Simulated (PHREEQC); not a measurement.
A solution holds 0.0039 mol CsF, 0.042 mol CdCl2 and 0.0023 mol NaAlO2 per kg of water, at 42 °C. Closed to the air; pH follows from the charge balance.

Computed with PHREEQC (ion-association model, wateq4f.dat).

Task: Give the saturation index SI = log(IAP/K) of CdOHCl (CdOHCl), Al(OH)3(a) (Al(OH)3), before anything precipitates. Which could form?

Result: CdOHCl +0.88; Al(OH)3(a) +0.66. Supersaturated: CdOHCl, Al(OH)3(a). (pH 7.81.)

Constants without temperature data keep their 25 °C values here. Fluoro complexes past AlF4- and FeF3 are missing from the database.

A positive SI says that a solid can form, not how fast.
